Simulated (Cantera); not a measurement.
A perfectly stirred reactor is fed with CH4 : O2 : N2 = 1 : 3.03 : 11.4 (molar parts), equivalence ratio 0.66, at 9000 Torr; it is adiabatic with a 673 K inlet, and is followed from long to short residence time, starting on the burning branch (τ in s: 0.033, 0.02, 0.012, 0.0076, 0.0047, 0.0029, 0.0018, 0.0011, 0.00067, 0.00041, 0.00025, 0.00015, 9.5e-05).

Computed with Cantera and GRI-Mech 3.0 (53 species, 325 reactions). The pressure lies above the range GRI-Mech 3.0 was tuned for (to about 10 atm).

x: mole fraction; the columns are a selection and need not sum to one.

```
τ (s)    T (K)     x CH4    x O2   x CH2O    x NO2       x H   x H2O2       x CH3
-------  -----  --------  ------  -------  -------  --------  -------  ----------
0.033     2062   2.56e-6  0.0663  3.36e-7  1.13e-6   6.63e-6  2.69e-7  (withheld)
0.020     2062   4.13e-6  0.0664  5.44e-7  7.65e-7   7.17e-6  2.75e-7  (withheld)
0.012     2061   6.66e-6  0.0665  8.82e-7  5.24e-7   8.06e-6  2.84e-7  (withheld)
0.0076    2060   1.01e-5  0.0665  1.35e-6  3.88e-7   9.34e-6  2.96e-7  (withheld)
0.0047    2059   1.54e-5  0.0666  2.07e-6  2.98e-7   1.15e-5  3.15e-7  (withheld)
0.0029    2057   2.30e-5  0.0667  3.14e-6  2.43e-7   1.48e-5  3.43e-7  (withheld)
0.0018    2054   3.36e-5  0.0668  4.66e-6  2.11e-7   2.01e-5  3.83e-7  (withheld)
0.0011    2050   4.90e-5  0.0670  6.91e-6  1.92e-7   2.86e-5  4.38e-7  (withheld)
0.00067   2044   7.09e-5  0.0672  1.02e-5  1.80e-7   4.20e-5  5.13e-7  (withheld)
0.00041   2036  0.000102  0.0676  1.48e-5  1.70e-7   6.25e-5  6.09e-7  (withheld)
0.00025   2025  0.000147  0.0682  2.16e-5  1.58e-7   9.36e-5  7.34e-7  (withheld)
0.00015   2009  0.000218  0.0690  3.21e-5  1.40e-7  0.000141  8.98e-7  (withheld)
9.5e-5    1990  0.000316  0.0702  4.63e-5  1.20e-7  0.000200  1.09e-6  (withheld)
```

Fill in the missing entries.


- 0.033, x CH3: 8.03e-7
- 0.020, x CH3: 1.30e-6
- 0.012, x CH3: 2.10e-6
- 0.0076, x CH3: 3.18e-6
- 0.0047, x CH3: 4.85e-6
- 0.0029, x CH3: 7.26e-6
- 0.0018, x CH3: 1.06e-5
- 0.0011, x CH3: 1.53e-5
- 0.00067, x CH3: 2.19e-5
- 0.00041, x CH3: 3.08e-5
- 0.00025, x CH3: 4.32e-5
- 0.00015, x CH3: 6.13e-5
- 9.5e-5, x CH3: 8.47e-5
